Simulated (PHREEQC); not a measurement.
Part of a PHREEQC output (ion-association model, phreeqc.dat) (species under 1e-09 mol/kgw left out):

```
Initial solution 1.

-----------------------------Solution composition------------------------------

	Elements           Molality       Moles

	Ca                2.000e-03   2.000e-03
	Cl                4.000e-03   4.000e-03
	F                 5.700e-05   5.700e-05
	Mn(2)             2.800e-01   2.800e-01
	Na                1.766e-02   1.766e-02
	S(6)              2.888e-01   2.888e-01

----------------------------Description of solution----------------------------

                                       pH  =   6.172      Charge balance
                                       pe  =   4.000
    Specific Conductance (µS/cm,  35°C)  = 22086
                        Density (g/cm³)  =   1.03415
                               Volume (L)  =   1.00929
                        Activity of water  =   0.993
                 Ionic strength (mol/kgw)  =   5.371e-01
                       Mass of water (kg)  =   1.000e+00
                 Total alkalinity (eq/kg)  =  -4.459e-17
                       Temperature (°C)  =  35.00
                  Electrical balance (eq)  =   1.343e-14
 Percent error, 100*(Cat-|An|)/(Cat+|An|)  =   0.00
                               Iterations  =  12
                                  Total H  = 1.110124e+02
                                  Total O  = 5.666142e+01

----------------------------Distribution of species----------------------------

                                               Log       Log       Log    mole V
   Species          Molality    Activity  Molality  Activity     Gamma  cm³/mol

   H+              8.861e-07   6.726e-07    -6.053    -6.172    -0.120      0.00
   OH-             4.960e-08   3.086e-08    -7.305    -7.511    -0.206     -2.53
   H2O             5.551e+01   9.926e-01     1.744    -0.003     0.000     18.12
Ca            2.000e-03
   CaSO4           1.051e-03   1.190e-03    -2.978    -2.925     0.054      7.83
   Ca+2            9.487e-04   2.382e-04    -3.023    -3.623    -0.600    -16.64
   CaHSO4+         8.391e-09   6.136e-09    -8.076    -8.212    -0.136     (0)
Cl            4.000e-03
   Cl-             3.574e-03   2.289e-03    -2.447    -2.640    -0.193     18.94
   MnCl+           4.253e-04   2.861e-04    -3.371    -3.544    -0.172     -0.79
   MnCl2           2.526e-07   2.859e-07    -6.598    -6.544     0.054     75.17
F             5.700e-05
   F-              4.748e-05   2.955e-05    -4.323    -4.530    -0.206     -0.57
   MnF+            9.321e-06   6.270e-06    -5.031    -5.203    -0.172     (0)
   NaF             1.650e-07   1.867e-07    -6.783    -6.729     0.054      7.59
   HF              3.164e-08   3.581e-08    -7.500    -7.446     0.054     12.90
Mn(2)         2.800e-01
   MnSO4           1.514e-01   1.714e-01    -0.820    -0.766     0.054     18.68
   Mn+2            1.281e-01   3.067e-02    -0.892    -1.513    -0.621    -16.48
   MnCl+           4.253e-04   2.861e-04    -3.371    -3.544    -0.172     -0.79
   MnF+            9.321e-06   6.270e-06    -5.031    -5.203    -0.172     (0)
   MnOH+           3.807e-06   2.561e-06    -5.419    -5.592    -0.172     (0)
   MnCl2           2.526e-07   2.859e-07    -6.598    -6.544     0.054     75.17
Na            1.766e-02
   Na+             1.542e-02   1.098e-02    -1.812    -1.959    -0.147     -0.20
   NaSO4-          2.235e-03   1.529e-03    -2.651    -2.816    -0.165     20.14
   NaF             1.650e-07   1.867e-07    -6.783    -6.729     0.054      7.59
S(6)          2.888e-01
   MnSO4           1.514e-01   1.714e-01    -0.820    -0.766     0.054     18.68
   SO4-2           1.341e-01   2.612e-02    -0.873    -1.583    -0.710     18.39
   NaSO4-          2.235e-03   1.529e-03    -2.651    -2.816    -0.165     20.14
   CaSO4           1.051e-03   1.190e-03    -2.978    -2.925     0.054      7.83
   HSO4-           2.930e-06   2.143e-06    -5.533    -5.669    -0.136     41.48
   CaHSO4+         8.391e-09   6.136e-09    -8.076    -8.212    -0.136     (0)

------------------------------Saturation indices-------------------------------

  Phase               SI** log IAP   log K(308 K,   1 atm)

  Fluorite         -2.19    -12.68  -10.49  CaF2
  Gypsum           -0.62     -5.21   -4.59  CaSO4:2H2O
  H2(g)           -20.42    -23.54   -3.12  H2
  H2O(g)           -1.26     -0.00    1.26  H2O
  Halite           -6.18     -4.60    1.58  NaCl
  Hausmannite      -5.81     52.83   58.64  Mn3O4
  Manganite        -4.34     21.00   25.34  MnOOH
  O2(g)           -39.23    -42.19   -2.96  O2
  Pyrochroite      -4.38     10.82   15.20  Mn(OH)2
  Pyrolusite       -8.67     31.17   39.83  MnO2:H2O

**For a gas, SI = log10(fugacity). Fugacity = pressure * phi / 1 atm.
  For ideal gases, phi = 1.
```

### Question
What share of the Cl does its main species hold, and what mean charge does dissolved Cl carry?

### Answer
Cl- holds 89 % of the Cl; over all its species the charge per Cl is -0.79.

No solid was allowed to form. Rows of some solids may be left out of the saturation table. The pe isn't typed and stays at its default of 4, so the indices of metals, sulfur and redox gases mean little. Solids whose constants lack an enthalpy keep their 25 °C log K in the table.
